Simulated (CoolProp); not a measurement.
CHF3 (R23) at 250.78 K and 1.98 MPa flows at 2 m/s in a round tube of 4.6 mm bore and 15 µm roughness, fully developed (64/Re and Nu = 3.66 if laminar; Colebrook and Gnielinski if turbulent). Each further row changes one setting.

Computed with CoolProp (reference Helmholtz-energy equation of state, Penoncello 2003).

| case | Reynolds number | Darcy friction factor | pressure drop (Pa/m) | heat-transfer coefficient (W/(m² K)) | mass flow (kg/h) |
|---|---|---|---|---|---|
| as stated | 82400 | 0.0283 | 14600 | 8290 | 142 |
| velocity 4 m/s | 165000 | 0.0276 | 56800 | 16300 | 284 |
| diameter 9.2 mm | 165000 | 0.0234 | 6030 | 7110 | 567 |

Viscosity comes from a separate model (Shan 2000). Thermal conductivity comes from a separate model (Shan 2000).
